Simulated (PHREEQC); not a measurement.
Model water analysis in mg/kgw, 25 °C, pH 7.25: Na 2250; K 22.5; Ca 31.5; Mg 152; Cl 3870; S(6) as SO4 185; Alkalinity as HCO3 4.91; Br 9.76; Sr 69.4.

Valence states are taken as typed.

Model: Pitzer model, pitzer.dat, run in PHREEQC.

```tsv
quantity	before	after
HCO3- (mol/kgw)	7.96e-5	8.04e-5
CO2 (mol/kgw)	8.15e-6	2.60e-5
CO3-2 (mol/kgw)	1.95e-7	6.22e-8
MgCO3 (mol/kgw)	1.03e-7	3.30e-8
MgOH+ (mol/kgw)	6.82e-8	2.16e-8
HSO4- (mol/kgw)	3.57e-9	1.13e-8
SI of Celestite (SrSO4)	-0.20	-0.20
SI of Magnesite (MgCO3)	-2.08	-2.58
```

Q: What was changed between the two runs?
(A) temperature from 25 to 80 °C at the same typed pH
(B) Br from 9.76 to 4.88 mg/kgw
(C) pH from 7.25 to 6.75 at the same alkalinity
(D) all concentrations times 2 at the same typed pH

A: C, pH from 7.25 to 6.75 at the same alkalinity

This is a speciation only: nothing precipitates in the calculation.
